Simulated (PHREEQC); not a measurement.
## Reverse-osmosis reject (model solution)

Model water analysis in mmol/kgw, 20 °C, pH 6.35, pe 9.8: Na 2.19; K 10.6; Ca 5.02; Mg 0.569; Cl 13.4; S(6) 4.56; Alkalinity (meq/kgw) 0.788; Br 0.242; Ba 0.02; Cd 0.0221; Si 0.0784; Pb 0.00555.

Na is adjusted to close the charge balance.
Valence states are taken as typed.

The numbers come from PHREEQC with the ion-association model, wateq4f.dat.

Each row changes one thing in this solution. Precipitation was switched off in this run.

```json
[
 {"case": "as made", "ionic strength (mol/kgw)": "0.0298", "Ca+2 (mol/kgw)": "0.00420", "SO4-2 (mol/kgw)": "0.00351", "CaSO4 (mol/kgw)": "0.000802", "HCO3- (mol/kgw)": "0.000762", "CO2 (mol/kgw)": "0.000698", "SI of Quartz (SiO2)": "-0.05", "SI of Otavite (CdCO3)": "-0.35"},
 {"case": "pH from 6.35 to 6.85 at the same alkalinity", "ionic strength (mol/kgw)": "0.0297", "Ca+2 (mol/kgw)": "0.00420", "SO4-2 (mol/kgw)": "0.00351", "CaSO4 (mol/kgw)": "0.000802", "HCO3- (mol/kgw)": "0.000757", "CO2 (mol/kgw)": "0.000220", "SI of Quartz (SiO2)": "-0.05", "SI of Otavite (CdCO3)": "+0.15"},
 {"case": "all concentrations times 2 at the same typed pH", "ionic strength (mol/kgw)": "0.0574", "Ca+2 (mol/kgw)": "0.00796", "SO4-2 (mol/kgw)": "0.00645", "CaSO4 (mol/kgw)": "0.00197", "HCO3- (mol/kgw)": "0.00150", "CO2 (mol/kgw)": "0.00131", "SI of Quartz (SiO2)": "+0.26", "SI of Otavite (CdCO3)": "+0.04"},
 {"case": "temperature from 20 to 25 °C at the same typed pH", "ionic strength (mol/kgw)": "0.0296", "Ca+2 (mol/kgw)": "0.00418", "SO4-2 (mol/kgw)": "0.00347", "CaSO4 (mol/kgw)": "0.000821", "HCO3- (mol/kgw)": "0.000760", "CO2 (mol/kgw)": "0.000650", "SI of Quartz (SiO2)": "-0.12", "SI of Otavite (CdCO3)": "-0.31"}
]
```

Complexes and solids missing from the database can't appear. Some of these states are supersaturated (in Barite, Cerrusite, for instance).
